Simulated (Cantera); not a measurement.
## Fluorocarbon and chlorocarbon gases: CCl4 + HCl

A closed system holds: 1 mol CCl4, 0.076 mol HCl, held at 1725 K.

Cantera equilibrium calculation (NASA polynomials, part measured and part estimated; ideal gas, pure solids and liquids). Candidate condensed phases: C, C6H6, C7H8, C8H18; 91 gas species. Rates play no part.

From 1.00e-5 bar to 1.00 bar the condensed part is C(graphite). The main C-bearing gas is C2Cl2 throughout.

| P (Pa) | x Cl | x Cl2 | x HCl | x C2Cl2 | x H | x CCl4 | x CCl3 | x CCl2 | n C(graphite) |
|---|---|---|---|---|---|---|---|---|---|
| 1 | 0.981 | 0.000201 | 0.0186 | 1.72e-8 | 5.06e-5 | <1e-12 | <1e-12 | 1.18e-9 | 1.00 |
| 3.60 | 0.981 | 0.000724 | 0.0186 | 6.19e-8 | 1.41e-5 | <1e-12 | 3.80e-12 | 4.26e-9 | 1.000 |
| 13 | 0.979 | 0.00260 | 0.0187 | 2.23e-7 | 3.92e-6 | <1e-12 | 4.93e-11 | 1.53e-8 | 1.000 |
| 46 | 0.972 | 0.00909 | 0.0188 | 7.77e-7 | 1.12e-6 | 3.19e-12 | 6.05e-10 | 5.35e-8 | 1.000 |
| 170 | 0.949 | 0.0320 | 0.0192 | 2.74e-6 | 3.19e-7 | 1.46e-10 | 7.68e-9 | 1.88e-7 | 1.000 |
| 600 | 0.882 | 0.0976 | 0.0205 | 8.35e-6 | 1.03e-7 | 4.80e-9 | 7.68e-8 | 5.74e-7 | 1.000 |
| 2200 | 0.731 | 0.246 | 0.0232 | 2.10e-5 | 3.86e-8 | 1.12e-7 | 5.88e-7 | 1.45e-6 | 1.000 |
| 7700 | 0.527 | 0.446 | 0.0270 | 3.82e-5 | 1.78e-8 | 1.29e-6 | 2.69e-6 | 2.63e-6 | 1.000 |
| 28000 | 0.330 | 0.639 | 0.0306 | 5.47e-5 | 8.82e-9 | 9.60e-6 | 8.79e-6 | 3.76e-6 | 1.000 |
| 100000 | 0.192 | 0.774 | 0.0331 | 6.62e-5 | 4.59e-9 | 5.04e-5 | 2.22e-5 | 4.56e-6 | 1.000 |
x: gas mole fraction; n: condensed amount in mol.
